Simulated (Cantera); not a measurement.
**Ti(NMe₂)₄ + O₂ (titanium nitride, carbide and oxide coatings)**

Input: 1 mol Ti(NMe₂)₄, a varied amount of O₂, held at 1.00 bar.

Equilibrium computed with Cantera from the NASA thermochemical tables; the gas is ideal and each condensed phase is pure. Candidate condensed phases: C, C₆H₆, C₇H₈, C₈H₁₈, H₂O, Ti, TiC, TiN, TiO, TiO₂, Ti₂O₃, Ti₃O₅, Ti₄O₇; 139 gas species. The feed counts by its element totals alone. Mutual solubility and eutectic melting of coexisting phases are not modelled. TiN, TiC: taken at fixed stoichiometry. Condensed phases not in the tables: Magnéli phases beyond Ti₄O₇, solid solutions among these carbides, nitrides and lower oxides. The numbers say what is thermodynamically allowed, not how fast it happens.

Map the stable condensed phases over T = 1098, 1198, 1298, 1398, 1498, 1598, 1698, 1798, 1898, 1998, 2098, 2198 K and n(O₂) in mol = 1.2, 1.8, 2.8, 4.3, 6.7, 10, 16.


```
T in K \ n(O₂) in mol
         1.2 1.8 2.8 4.3 6.7  10  16
   2198    A   A   A   B   C   D   D
   2098    A   A   A   B   C   D   D
   1998    A   A   A   B   C   D   D
   1898    A   A   A   B   D   D   D
   1798    A   A   A   B   D   D   D
   1698    A   A   A   E   D   D   D
   1598    F   F   F   E   D   D   D
   1498    F   F   F   E   D   D   D
   1398    F   G   H   H   D   D   D
   1298    I   J   J   K   D   D   D
   1198    L   K   K   K   D   D   D
   1098    K   K   K   K   D   D   D
```
A: C + TiC; B: TiN + Ti₂O₃; C: Ti₄O₇; D: TiO₂; E: TiN + Ti₃O₅; F: C + TiN; G: C + TiN + Ti₃O₅; H: C + Ti₃O₅; I: C + TiN + Ti₄O₇; J: C + Ti₄O₇; K: C + TiO₂; L: C + TiO₂ + Ti₄O₇.
